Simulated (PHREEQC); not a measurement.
Part of a PHREEQC output (ion-association model, phreeqc.dat) (species under 1e-09 mol/kgw left out):

```
Initial solution 1.

-----------------------------Solution composition------------------------------

	Elements           Molality       Moles

	Ba                2.600e-02   2.600e-02

----------------------------Description of solution----------------------------

                                       pH  =  12.929      Charge balance
                                       pe  =   4.000
    Specific Conductance (µS/cm,  15°C)  = 8092
                        Density (g/cm³)  =   1.00405
                               Volume (L)  =   1.00040
                        Activity of water  =   0.999
                 Ionic strength (mol/kgw)  =   7.137e-02
                       Mass of water (kg)  =   1.000e+00
                 Total alkalinity (eq/kg)  =   5.200e-02
                       Temperature (°C)  =  15.00
                  Electrical balance (eq)  =  -2.469e-14
 Percent error, 100*(Cat-|An|)/(Cat+|An|)  =  -0.00
                               Iterations  =  10
                                  Total H  = 1.110644e+02
                                  Total O  = 5.555822e+01

----------------------------Distribution of species----------------------------

                                               Log       Log       Log    mole V
   Species          Molality    Activity  Molality  Activity     Gamma  cm³/mol

   OH-             4.868e-02   3.844e-02    -1.313    -1.415    -0.103     -4.35
   H2O             5.551e+01   9.987e-01     1.744    -0.001     0.000     18.03
Ba            2.600e-02
   Ba+2            2.268e-02   9.318e-03    -1.644    -2.031    -0.386    -12.80
   BaOH+           3.316e-03   2.675e-03    -2.479    -2.573    -0.093     (0)

------------------------------Saturation indices-------------------------------

  Phase               SI** log IAP   log K(288 K,   1 atm)

  H2(g)           -33.89    -36.96   -3.07  H2
  H2O(g)           -1.77     -0.00    1.77  H2O
  O2(g)           -18.98    -21.80   -2.81  O2

**For a gas, SI = log10(fugacity). Fugacity = pressure * phi / 1 atm.
  For ideal gases, phi = 1.
```

**Question.** What share of the Ba does its main species hold, and what mean charge does dissolved Ba carry?

**Answer.** Ba+2 holds 87 % of the Ba; over all its species the charge per Ba is 1.87.

Precipitation was switched off in this run. Rows of some solids may be left out of the saturation table. The pe isn't typed and stays at its default of 4, so the indices of metals, sulfur and redox gases mean little. The printed conductance leaves out ions that have no diffusion coefficient in the database. Solids whose constants lack an enthalpy keep their 25 °C log K in the table.
